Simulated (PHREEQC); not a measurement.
Predominance of Mn at 25 °C: total Mn 2e-06 mol/kgw, in an inert sodium salt; pH is set by adding NaOH or an inert acid, and the ionic strength runs from 0.010 to 0.15 mol/kgw over the map. No CO2 enters from the air. The second axis is pe, inside the stability field of water, with full redox equilibrium. The run lets Pyrochroite, Pyrolusite, Manganite, Hausmannite, Bixbyite precipitate or redissolve, and no other solid.  Each point names the form that holds most of the Mn.

All values are PHREEQC results (ion-association model, wateq4f.dat), not measurements.

**Question.** Which form predominates at each of these points? (1) pH 13, pe 6 (Eh 0.35 V); (2) pH 13, pe -9 (Eh -0.53 V); (3) pH 5, pe 9 (Eh 0.53 V); (4) pH 13, pe -3 (Eh -0.18 V).

**Answer.** (1) Pyrolusite (solid); (2) Pyrochroite (solid); (3) Mn+2; (4) Hausmannite (solid).

Phases and species missing from the database can't appear, and slow reactions may keep a real system off this map.
